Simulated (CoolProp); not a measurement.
A single-stage vapour-compression cycle with the fluid: evaporating at 285.15 K (dew point), condensing at 309.15 K (bubble point), superheat 0 K, subcooling 5 K, compressor efficiency 0.65, no pressure losses. The same conditions are run with several fluids, on thermodynamics alone (safety and materials aside).

Model: reference Helmholtz-energy equation of state of each fluid (R410A: Lemmon 2003; n-perfluoropentane: Gao 2022; vinyl chloride: Thol 2022; R404A: Lemmon 2003; R407C: Lemmon 2003; R1234yf: Lemmon 2022), in CoolProp. Blends and air are pseudo-pure fits.

Question: Rank R410A, n-perfluoropentane, vinyl chloride, R404A, R407C, R1234yf by cooling COP, highest first.

Answer: vinyl chloride (7.30), n-perfluoropentane (6.96), R1234yf (6.91), R410A (6.65), R404A (6.51), R407C (5.51)

| fluid | pressure ratio | discharge temperature (K) | refrigerating effect (kJ/kg) | volumetric capacity (kJ/m³) |
|---|---|---|---|---|
| R410A | 1.91 | 326.2 | 175 | 7780 |
| n-perfluoropentane | 2.51 | 309.1 | 75.8 | 489 |
| vinyl chloride | 2.06 | 335.9 | 305 | 2240 |
| R404A | 1.92 | 317.8 | 126 | 5580 |
| R407C | 2.30 | 331.4 | 169 | 4940 |
| R1234yf | 1.97 | 313.2 | 129 | 3330 |

The compression ends wet for: n-perfluoropentane.
